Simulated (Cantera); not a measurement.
Al + O2 + H2 (metals in furnace atmospheres)

A closed system holds: 1 mol Al, 0.029 mol O2, a varied amount of H2, held at 1.73 Torr.

Equilibrium computed with Cantera from the NASA thermochemical tables; the gas is ideal and each condensed phase is pure. Candidate condensed phases: Al, Al2O3, H2O; 19 gas species. Mutual solubility and eutectic melting of coexisting phases are not modelled. Rates play no part.

Stable condensed phases:

```
T in K \ n(H2) in mol
         2.2 4.4 8.8  18  36  73 150
   1923    A   A   A   A   A   A   A
   1823    A   A   A   A   A   A   A
   1723    B   B   A   A   A   A   A
   1623    B   B   B   B   A   A   A
   1523    C   C   C   B   B   B   A
   1423    C   C   C   C   C   B   B
   1323    C   C   C   C   C   C   C
   1223    C   C   C   C   C   C   C
   1123    C   C   C   C   C   C   C
   1023    C   C   C   C   C   C   C
```

A: gas only; B: Al; C: Al + Al2O3.
